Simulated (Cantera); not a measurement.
Input (Python, Cantera) and output of one run.

```python
import numpy as np
import cantera as ct

gas_names = """
    C CF CF2 CF3 CF4 C2 C2F2 C2F4 C3 C4 C5 F F2
""".split()
cond_names = """
    C(gr)
""".split()


# ... load() reads the species with a 1 bar reference pressure and builds the phases ...
atoms = {
    'c-C4F8': {'C': 4, 'F': 8},
}
top_T = {'C(gr)': 4500}  # K; cautious upper limits of use, not melting points


# ... equilibrate(T, P, feed) seeds the gas with the atoms and calls Mixture.equilibrate('TP', solver="vcs", rtol=1e-11, max_steps=5000) ...
results = []
feed = {'c-C4F8': 1}  # mol
P = 2000  # Pa
for T in [1925, 2000, 2075, 2150, 2225, 2300, 2375]:
    mix = equilibrate(T, P, feed)
    results.append((T, P, feed, dict(zip(mix.species_names, mix.species_moles))))
    x = sorted(zip(gas.X, gas.species_names), reverse=True)
    print(f"T = {T:g} K  P = {P:g} Pa  gas = {mix.phase_moles(0):.4g} mol")
    print("   x: " + "  ".join(f"{s} {v:.3e}" for v, s in x if v > 1e-05))
    print("   condensed (mol): " + ("  ".join(f"{mix.phase(i).name} {mix.phase_moles(i):.4g}"
          for i in range(1, mix.n_phases) if mix.phase_moles(i) > 1e-12) or "none"))
```

Result:

```
T = 1925 K  P = 2000 Pa  gas = 2.059 mol
   x: CF4 9.454e-01  CF2 4.018e-02  F 9.966e-03  CF3 4.370e-03  CF 3.145e-05
   condensed (mol): C(gr) 1.961
T = 2000 K  P = 2000 Pa  gas = 2.116 mol
   x: CF4 8.974e-01  CF2 7.468e-02  F 2.067e-02  CF3 7.119e-03  CF 9.595e-05
   condensed (mol): C(gr) 1.928
T = 2075 K  P = 2000 Pa  gas = 2.217 mol
   x: CF4 8.189e-01  CF2 1.297e-01  F 4.025e-02  CF3 1.083e-02  CF 2.668e-04
   condensed (mol): C(gr) 1.872
T = 2150 K  P = 2000 Pa  gas = 2.392 mol
   x: CF4 7.015e-01  CF2 2.091e-01  F 7.353e-02  CF3 1.518e-02  CF 6.779e-04  C2F4 1.337e-05
   condensed (mol): C(gr) 1.784
T = 2225 K  P = 2000 Pa  gas = 2.683 mol
   x: CF4 5.449e-01  CF2 3.088e-01  F 1.255e-01  CF3 1.915e-02  CF 1.573e-03  C2F4 1.749e-05
   condensed (mol): C(gr) 1.654
T = 2300 K  P = 2000 Pa  gas = 3.135 mol
   x: CF2 4.100e-01  CF4 3.666e-01  F 1.989e-01  CF3 2.111e-02  CF 3.315e-03  C2F4 1.915e-05  C2F2 1.734e-05
   condensed (mol): C(gr) 1.489
T = 2375 K  P = 2000 Pa  gas = 3.753 mol
   x: CF2 4.798e-01  F 2.901e-01  CF4 2.041e-01  CF3 1.967e-02  CF 6.310e-03  C2F2 2.876e-05  C2F4 1.682e-05
   condensed (mol): C(gr) 1.335
```

These are equilibrium values from Cantera (NASA tables, ideal gas, pure condensed phases), not measurements of a reactor. The feed counts by its element totals alone. The tables' values for C2F4 are old estimates; treat these amounts as uncertain. Gases not in the tables: C2F6 and larger saturated fluorocarbons.
